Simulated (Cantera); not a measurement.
# Equilibrium for silicon carbide growth: Si(CH3)4 + CH4 + H2

Charge: 1 mol Si(CH3)4, 0.012 mol CH4, a varied amount of H2, equilibrated at 1000 Pa.

Method: chemical equilibrium by Gibbs-energy minimisation in Cantera with the NASA 1993 tables (ideal gas, pure condensed phases). Candidate condensed phases: C, C6H6, C7H8, C8H18, Si, SiC; 87 gas species. Rates play no part.

Map the stable condensed phases over T = 2100, 2125, 2150, 2175, 2200, 2225, 2250, 2275, 2300, 2325 K and n(H2) in mol = 5.7, 7.9, 11, 15, 20, 28, 38, 53, 72, 99, 140.


```
T in K \ n(H2) in mol
         5.7 7.9  11  15  20  28  38  53  72  99 140
   2325    A   A   A   A   A   A   B   B   B   B   B
   2300    A   A   A   A   A   A   A   B   B   B   B
   2275    A   A   A   A   A   A   A   A   B   B   B
   2250    A   A   A   A   A   A   A   A   A   B   B
   2225    A   A   A   A   A   A   A   A   A   A   B
   2200    A   A   A   A   A   A   A   A   A   A   A
   2175    A   A   A   A   A   A   A   A   A   A   A
   2150    A   A   A   A   A   A   A   A   A   A   A
   2125    A   A   A   A   A   A   A   A   A   A   A
   2100    A   A   A   A   A   A   A   A   A   A   A
```
A: C + SiC; B: C.
